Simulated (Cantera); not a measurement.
Predominance diagram of Fe at 952 °C against the partial pressures of O₂ and H₂O (log10, bar). Standard-state values (1 bar) from the NASA 1993 polynomials, evaluated with Cantera. Candidates: Fe(γ), FeO(s), Fe(OH)₂(s), Fe(OH)₃(s), Fe₂O₃(s), Fe₃O₄(s). Only these pure phases compete in this equilibrium. FeO: taken at fixed stoichiometry.

```
log p(H₂O) \ log p(O₂)
        columns: -22, -21, -20, -19, -18, -17, -16, -15, -14, -13, -12, -11, -10, -9, -8, -7, -6, -5, -4, -3, -2, -1, 0
      0  A A A A A B C C C C D D D D D D D E E E E E E
   -1.2  A A A B B B C C C C D D D D D D D E E E E E E
   -2.3  A B B B B B C C C C D D D D D D D E E E E E E
   -3.5  B B B B B B C C C C D D D D D D D E E E E E E
   -4.7  B B B B B B C C C C D D D D D D D E E E E E E
   -5.8  B B B B B B C C C C D D D D D D D E E E E E E
     -7  B B B B B B C C C C D D D D D D D E E E E E E
   -8.2  B B B B B B C C C C D D D D D D D E E E E E E
   -9.3  B B B B B B C C C C D D D D D D D E E E E E E
  -10.5  B B B B B B C C C C D D D D D D D E E E E E E
  -11.7  B B B B B B C C C C D D D D D D D E E E E E E
  -12.8  B B B B B B C C C C D D D D D D D E E E E E E
    -14  B B B B B B C C C C D D D D D D D E E E E E E
```

A: out of reach (another gas would pass 10 bar, or a non-metal would condense); B: Fe(γ); C: FeO(s); D: Fe₃O₄(s); E: Fe₂O₃(s).
